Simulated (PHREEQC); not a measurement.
PHREEQC input (ion-association model, wateq4f.dat):

```
SOLUTION 1
  temp 25
  units mol/kgw
  pH 7 charge
  F 0.1064
  K 0.0024
  B 0.019
END
```

Output (species under 1e-12 mol/kgw left out):

```
Initial solution 1.

-----------------------------Solution composition------------------------------

	Elements           Molality       Moles

	B                 1.900e-02   1.900e-02
	F                 1.064e-01   1.064e-01
	K                 2.400e-03   2.400e-03

----------------------------Description of solution----------------------------

                                       pH  =   1.797      Charge balance
                                       pe  =   4.000
                        Activity of water  =   0.999
                 Ionic strength (mol/kgw)  =   2.036e-02
                       Mass of water (kg)  =   1.000e+00
                 Total alkalinity (eq/kg)  =  -1.040e-01
                       Temperature (°C)  =  25.00
                  Electrical balance (eq)  =  -3.338e-14
 Percent error, 100*(Cat-|An|)/(Cat+|An|)  =  -0.00
                               Iterations  =   9
                                  Total H  = 1.110601e+02
                                  Total O  = 5.550656e+01

----------------------------Distribution of species----------------------------

                                               Log       Log       Log    mole V
   Species          Molality    Activity  Molality  Activity     Gamma  cm³/mol

   H+              1.796e-02   1.596e-02    -1.746    -1.797    -0.051      0.00
   H2O             5.551e+01   9.988e-01     1.744    -0.001     0.000     18.07
B             1.900e-02
   BF4-            1.871e-02   1.610e-02    -1.728    -1.793    -0.065     (0)
   BF3OH-          2.656e-04   2.286e-04    -3.576    -3.641    -0.065     (0)
   H3BO3           1.504e-05   1.511e-05    -4.823    -4.821     0.002     (0)
   BF2(OH)2-       1.401e-05   1.206e-05    -4.854    -4.919    -0.065     (0)
   BF(OH)3-        7.563e-09   6.510e-09    -8.121    -8.186    -0.065     (0)
F             1.064e-01
   HF              2.578e-02   2.590e-02    -1.589    -1.587     0.002     (0)
   BF4-            1.871e-02   1.610e-02    -1.728    -1.793    -0.065     (0)
   H2F2            1.740e-03   1.748e-03    -2.760    -2.757     0.002     (0)
   F-              1.249e-03   1.082e-03    -2.903    -2.966    -0.063     (0)
   BF3OH-          2.656e-04   2.286e-04    -3.576    -3.641    -0.065     (0)
   HF2-            1.241e-04   1.075e-04    -3.906    -3.969    -0.063     (0)
   BF2(OH)2-       1.401e-05   1.206e-05    -4.854    -4.919    -0.065     (0)
   BF(OH)3-        7.563e-09   6.510e-09    -8.121    -8.186    -0.065     (0)
K             2.400e-03
   K+              2.400e-03   2.080e-03    -2.620    -2.682    -0.062     (0)

------------------------------Saturation indices-------------------------------

  Phase               SI** log IAP   log K(298 K,   1 atm)

  H2(g)           -11.59    -14.74   -3.15  H2
  H2O(g)           -1.51     -0.00    1.51  H2O
  O2(g)           -60.00    -62.89   -2.89  O2

**For a gas, SI = log10(fugacity). Fugacity = pressure * phi / 1 atm.
  For ideal gases, phi = 1.
```

This is a speciation only: nothing precipitates in the calculation. Complexes and solids missing from the database can't appear. Real BF4- forms and hydrolyses slowly; the run takes it at equilibrium. Rows of some solids may be left out of the saturation table. The pe isn't typed and stays at its default of 4, so the indices of metals, sulfur and redox gases mean little.
